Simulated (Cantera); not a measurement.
Input (Python, Cantera) and output of one run.

```python
import numpy as np
import cantera as ct

gas_names = """
    O2 H2O
""".split()
cond_names = """
    Li(L) LiH(L) LiOH(L) Li2O(s)
""".split()


def load(file, names, dense=False):
    # The tables refer to 1 bar. Condensed volumes are neglected.
    table = {s.name: s for s in ct.Species.list_from_file(file)}
    out = []
    for n in names:
        d = dict(table[n].input_data)
        d["thermo"] = dict(d["thermo"], **{"reference-pressure": 1e5})
        if dense:
            d["equation-of-state"] = {"model": "constant-volume", "density": "1e6 g/cm^3"}
        out.append(ct.Species.from_dict(d))
    return out


species = {s.name: s for s in load("nasa_gas.yaml", gas_names) + load("nasa_condensed.yaml", cond_names)}
T = 1050
g = {n: (s.thermo.h(T) - T * s.thermo.s(T)) / (ct.gas_constant * T * np.log(10)) for n, s in species.items()}
valid = cond_names  # the entries whose range holds T


def stable(la, lb):
    # potentials (over RT ln 10) of the two non-metals from log10 p(O2) and log10 p(H2O) in bar
    mu = {}
    mu["O"] = (g["O2"] + la) / 2
    mu["H"] = (g["H2O"] + lb - 1 * mu["O"]) / 2
    cost = {}
    for n in valid:
        c = species[n].composition
        cost[n] = (g[n] - sum(c.get(e, 0) * m for e, m in mu.items())) / c["Li"]
    return min(cost, key=cost.get)


results = []
for lb in [0, -1.2, -2.5, -3.8, -5, -6.2, -7.5, -8.8, -10, -11.2, -12.5, -13.8, -15]:
    row = [stable(la, lb) for la in [-14, -13.2, -12.4, -11.7, -10.9, -10.1, -9.3, -8.6, -7.8, -7, -6.2, -5.4, -4.7, -3.9, -3.1, -2.3, -1.6, -0.8, 0]]
    results.append(row)
    print(f"{lb:6.1f}  " + " ".join(f"{valid.index(n):x}" for n in row))
print("key: " + ", ".join(f"{i:x} {n}" for i, n in enumerate(valid)))
```

Output:

```
   0.0  2 2 2 2 2 2 2 2 2 2 2 2 2 2 2 2 2 2 2
  -1.2  3 3 3 3 3 3 3 3 3 3 3 3 3 3 3 3 3 3 3
  -2.5  3 3 3 3 3 3 3 3 3 3 3 3 3 3 3 3 3 3 3
  -3.8  3 3 3 3 3 3 3 3 3 3 3 3 3 3 3 3 3 3 3
  -5.0  3 3 3 3 3 3 3 3 3 3 3 3 3 3 3 3 3 3 3
  -6.2  3 3 3 3 3 3 3 3 3 3 3 3 3 3 3 3 3 3 3
  -7.5  3 3 3 3 3 3 3 3 3 3 3 3 3 3 3 3 3 3 3
  -8.8  3 3 3 3 3 3 3 3 3 3 3 3 3 3 3 3 3 3 3
 -10.0  3 3 3 3 3 3 3 3 3 3 3 3 3 3 3 3 3 3 3
 -11.2  3 3 3 3 3 3 3 3 3 3 3 3 3 3 3 3 3 3 3
 -12.5  3 3 3 3 3 3 3 3 3 3 3 3 3 3 3 3 3 3 3
 -13.8  3 3 3 3 3 3 3 3 3 3 3 3 3 3 3 3 3 3 3
 -15.0  3 3 3 3 3 3 3 3 3 3 3 3 3 3 3 3 3 3 3
key: 0 Li(L), 1 LiH(L), 2 LiOH(L), 3 Li2O(s)
```

Source: NASA polynomial tables (part measured, part estimated), evaluated in Cantera. Not in the tables: the peroxide.
